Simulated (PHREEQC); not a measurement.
**Geothermal or formation water: speciation**

Model water analysis in mmol/kgw, 55 °C, pH 7.44:

| constituent | mmol/kgw |
|---|---|
| Na | 140 |
| K | 0.222 |
| Ca | 0.677 |
| Mg | 17.4 |
| Cl | 141 |
| S(6) | 16 |
| Alkalinity (meq/kgw) | 1.23 |
| Ba | 0.02 |
| Br | 0.238 |
| Sr | 0.122 |
| B | 0.371 |

Valence states are taken as typed.

Computed with PHREEQC (Pitzer model, pitzer.dat).

Each row changes one thing in this solution. No solid was allowed to form.

| case | ionic strength (mol/kgw) | HCO3- (mol/kgw) | CO2 (mol/kgw) | MgCO3 (mol/kgw) | CO3-2 (mol/kgw) | MgOH+ (mol/kgw) | SI of Celestite (SrSO4) |
|---|---|---|---|---|---|---|---|
| as made | 0.210 | 0.00118 | 5.72e-5 | 9.64e-6 | 8.11e-6 | 2.48e-6 | -0.22 |
| Ca from 0.677 to 1.35 mmol/kgw | 0.211 | 0.00118 | 5.72e-5 | 9.63e-6 | 8.16e-6 | 2.48e-6 | -0.22 |
| pH from 7.44 to 7.14 at the same alkalinity | 0.210 | 0.00120 | 0.000116 | 4.94e-6 | 4.16e-6 | 1.24e-6 | -0.22 |
| pH from 7.44 to 6.94 at the same alkalinity | 0.210 | 0.00121 | ___ | 3.14e-6 | 2.64e-6 | 7.86e-7 | -0.22 |
| temperature from 55 to 65 °C at the same typed pH | 0.210 | 0.00117 | ___ | ___ | 8.59e-6 | 4.86e-6 | -0.18 |

Problem. What belongs in the gaps?

Solution. 
- pH from 7.44 to 6.94 at the same alkalinity, CO2 (mol/kgw): 0.000186
- temperature from 55 to 65 °C at the same typed pH, CO2 (mol/kgw): 5.73e-5
- temperature from 55 to 65 °C at the same typed pH, MgCO3 (mol/kgw): 1.11e-5

Some of these states are supersaturated (in Barite, for instance). Constants without temperature data keep their 25 °C values here.
